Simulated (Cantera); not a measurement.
A closed system holds: 1 mol CHF3, 0.047 mol CH4, held at 2002 °C and 60.0 Pa.

These are equilibrium values from Cantera (NASA tables, ideal gas, pure condensed phases), not measurements of a reactor. Candidate condensed phases: C, C6H6, C7H8, C8H18; 95 gas species. Equilibrium is a limit: real reactors are often held back by kinetics, nucleation or transport.

Base state: F 0.474, HF 0.431, CF2 0.0862, CF 0.00720, CF4 0.000664, CF3 0.000392, H 0.000120, C3 1.75e-5 (mole fractions); condensed: C(graphite).

Q: What changes in the equilibrium state with this change: temperature from 2002 °C to 2825 °C?

A: 
```csv
species,before,after
F,0.474,0.560
HF,0.431,0.146
H,0.000120,0.143
CF2,0.0862,0.000224
C2,1.54e-6,0.0147
C,9.24e-6,0.0657
C3,1.75e-5,0.0447
CF,0.00720,0.0248
CF4,0.000664,<1e-9
CF3,0.000392,7.11e-9
C4,4.03e-9,6.24e-5
C2H,1.93e-8,0.000229
CH,<1e-9,1.02e-5
"C(graphite), mol",0.787,0
```
